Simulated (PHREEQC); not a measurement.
Part of a PHREEQC output (ion-association model, wateq4f.dat) (species under 1e-09 mol/kgw left out):

```
Initial solution 1.

-----------------------------Solution composition------------------------------

	Elements           Molality       Moles

	Mn(2)             1.600e-02   1.600e-02
	Ni                1.600e-03   1.600e-03
	S(6)              1.760e-02   1.760e-02

----------------------------Description of solution----------------------------

                                       pH  =   6.424      Charge balance
                                       pe  =   4.000
                        Activity of water  =   0.999
                 Ionic strength (mol/kgw)  =   4.757e-02
                       Mass of water (kg)  =   1.000e+00
                 Total alkalinity (eq/kg)  =  -8.282e-18
                       Temperature (°C)  =  25.00
                  Electrical balance (eq)  =  -1.996e-14
 Percent error, 100*(Cat-|An|)/(Cat+|An|)  =  -0.00
                               Iterations  =   5
                                  Total H  = 1.110124e+02
                                  Total O  = 5.557662e+01

----------------------------Distribution of species----------------------------

                                               Log       Log       Log    mole V
   Species          Molality    Activity  Molality  Activity     Gamma  cm³/mol

   H+              4.402e-07   3.767e-07    -6.356    -6.424    -0.068      0.00
   OH-             3.259e-08   2.656e-08    -7.487    -7.576    -0.089     (0)
   H2O             5.551e+01   9.995e-01     1.744    -0.000     0.000     18.07
Mn(2)         1.600e-02
   Mn+2            1.082e-02   5.286e-03    -1.966    -2.277    -0.311     (0)
   MnSO4           5.177e-03   5.235e-03    -2.286    -2.281     0.005     (0)
   MnOH+           4.353e-07   3.605e-07    -6.361    -6.443    -0.082     (0)
Ni            1.600e-03
   Ni+2            1.070e-03   4.933e-04    -2.971    -3.307    -0.336     (0)
   NiSO4           5.298e-04   5.356e-04    -3.276    -3.271     0.005     (0)
   Ni(SO4)2-2      3.473e-07   1.602e-07    -6.459    -6.795    -0.336     (0)
   NiOH+           2.192e-07   1.806e-07    -6.659    -6.743    -0.084     (0)
S(6)          1.760e-02
   SO4-2           1.189e-02   5.569e-03    -1.925    -2.254    -0.329     (0)
   MnSO4           5.177e-03   5.235e-03    -2.286    -2.281     0.005     (0)
   NiSO4           5.298e-04   5.356e-04    -3.276    -3.271     0.005     (0)
   Ni(SO4)2-2      3.473e-07   1.602e-07    -6.459    -6.795    -0.336     (0)
   HSO4-           2.476e-07   2.040e-07    -6.606    -6.690    -0.084     (0)

------------------------------Saturation indices-------------------------------

  Phase               SI** log IAP   log K(298 K,   1 atm)

  Birnessite      -12.18     31.42   43.60  MnO2
  Bunsenite        -2.91      9.54   12.45  NiO
  H2(g)           -20.85    -24.00   -3.15  H2
  H2O(g)           -1.51     -0.00    1.51  H2O
  Hausmannite      -8.47     52.56   61.03  Mn3O4
  Manganite        -4.35     20.99   25.34  MnOOH
  MnSO4            -7.20     -4.53    2.67  MnSO4
  Morenosite       -3.20     -5.56   -2.36  NiSO4:7H2O
  Ni(OH)2          -1.26      9.54   10.80  Ni(OH)2
  Ni4(OH)6SO4      -8.94     23.06   32.00  Ni4(OH)6SO4
  Nsutite         -11.15     31.42   42.56  MnO2
  O2(g)           -41.49    -44.38   -2.89  O2
  Pyrochroite      -4.63     10.57   15.20  Mn(OH)2
  Pyrolusite       -9.96     31.42   41.38  MnO2
  Retgersite       -3.52     -5.56   -2.04  NiSO4:6H2O

**For a gas, SI = log10(fugacity). Fugacity = pressure * phi / 1 atm.
  For ideal gases, phi = 1.
```

What share of the S does its main species hold, and what mean charge does dissolved S carry?

SO4-2 holds 68 % of the S; over all its species the charge per S is -1.35.

No solid was allowed to form. Species that the database lacks are ignored. Rows of some solids may be left out of the saturation table. The pe isn't typed and stays at its default of 4, so the indices of metals, sulfur and redox gases mean little.
